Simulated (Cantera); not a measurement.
A Cantera script and what it prints.

```python
import numpy as np
import cantera as ct

gas_names = [...]  # 139 gases of nasa_gas.yaml made of C, Cu, H, N, O
cond_names = """
    C(gr) C6H6(L) C7H8(L) C8H18(L),n-octa Cu(cr) Cu(L) CuO(s) CuO2H2(s) Cu2O(s) Cu2O(L) H2O(s) H2O(L)
""".split()


# ... load() reads the species with a 1 bar reference pressure and builds the phases ...
atoms = {
    'Cu': {'Cu': 1},
    'NH3': {'N': 1, 'H': 3},
    'CO': {'C': 1, 'O': 1},
}
top_T = {'C(gr)': 4500, 'CuO(s)': 1390}  # K; cautious upper limits of use, not melting points


# ... equilibrate(T, P, feed) seeds the gas with the atoms and calls Mixture.equilibrate('TP', solver="vcs", rtol=1e-11, max_steps=5000) ...
results = []
feed = {'Cu': 1, 'NH3': 1.1, 'CO': 2.5}  # mol
P = 770  # Pa
for T in [1198, 1298, 1398, 1498, 1598, 1698, 1798]:
    mix = equilibrate(T, P, feed)
    results.append((T, P, feed, dict(zip(mix.species_names, mix.species_moles))))

top = {s: max(r[3][s] / sum(r[3][g] for g in gas_names) for r in results) for s in gas_names}
cols = sorted((s for s in top if top[s] > 1e-05), key=lambda s: -top[s])[:6]
seen = [c for c in cond_names if any(r[3].get(c, 0) > 1e-12 for r in results)]
print("log10 of partial pressures in bar; condensed amounts in mol")
print(f"{'T/K':>10s}" + "".join(f"{s[:9]:>10s}" for s in cols + seen))
for T, P, feed, n in results:
    ng = sum(n[g] for g in gas_names)
    print(f"{T:10.4g}" + "".join(f"{np.log10(max(n[s] / ng * P / 1e5, 1e-99)):10.3f}" for s in cols)
          + "".join(f"{n.get(c, 0):10.4g}" for c in seen))
```

Output:

```
log10 of partial pressures in bar; condensed amounts in mol
       T/K        CO        H2        N2        Cu         H       Cu2     C(gr)    Cu(cr)     Cu(L)
      1198    -2.388    -2.568    -3.045    -7.935    -8.005   -12.492 0.0002367         1         0
      1298    -2.388    -2.568    -3.045    -6.822    -7.254   -10.917         0    0.9999         0
      1398    -2.388    -2.568    -3.045    -5.887    -6.609    -9.603         0         0    0.9992
      1498    -2.388    -2.569    -3.046    -5.100    -6.049    -8.512         0         0    0.9951
      1598    -2.390    -2.571    -3.048    -4.413    -5.559    -7.564         0         0    0.9763
      1698    -2.397    -2.578    -3.054    -3.810    -5.129    -6.732         0         0    0.9033
      1798    -2.419    -2.601    -3.077    -3.276    -4.754    -5.998         0         0    0.6514
```

Cantera equilibrium calculation (NASA polynomials, part measured and part estimated; ideal gas, pure solids and liquids).
